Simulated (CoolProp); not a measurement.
A single-stage vapour-compression cycle with the fluid: evaporating at 231.15 K (dew point), condensing at 259.15 K (bubble point), superheat 10 K, subcooling 2 K, compressor efficiency 0.75, no pressure losses. The same conditions are run with several fluids, on thermodynamics alone (safety and materials aside).

Computed with CoolProp (reference Helmholtz-energy equation of state of each fluid (trans-2-butene: Lemmon 2005; vinyl chloride: Thol 2022; CHF3 (R23): Penoncello 2003; C2F6 (R116): Lemmon 2006; CH3F (R41): Lemmon 2006; ethane: Bücker 2006)).

Task: Rank trans-2-butene, vinyl chloride, CHF3 (R23), C2F6 (R116), CH3F (R41), ethane by cooling COP, highest first.

Result: trans-2-butene (5.71), vinyl chloride (5.56), CH3F (R41) (5.21), ethane (5.15), CHF3 (R23) (5.09), C2F6 (R116) (4.98)

```csv
fluid,pressure ratio,discharge temperature (K),refrigerating effect (kJ/kg),volumetric capacity (kJ/m³)
trans-2-butene,4.00,290.8,401,156
vinyl chloride,3.73,318.2,347,295
CHF3 (R23),2.56,298.0,173,4480
C2F6 (R116),2.49,272.1,77.1,3020
CH3F (R41),2.57,313.9,385,3870
ethane,2.30,292.5,357,4400
```
